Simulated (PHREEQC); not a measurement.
A solution holds 0.0094 mol/kgw NH4HF2, 0.00029 mol/kgw (NH4)2SiF6 and 0.00098 mol/kgw HCl, at 25 °C. Closed to the air; pH follows from the charge balance.

The numbers come from PHREEQC with the ion-association model, phreeqc.dat.

Give the saturation index SI = log(IAP/K) of Chalcedony (SiO2), Quartz (SiO2), before anything precipitates. Which could form?

Chalcedony -5.32; Quartz -4.89. All of them are undersaturated. (pH 3.11.)

SiF6-2 is the database's only silicon fluoride.

A positive SI says that a solid can form, not how fast.
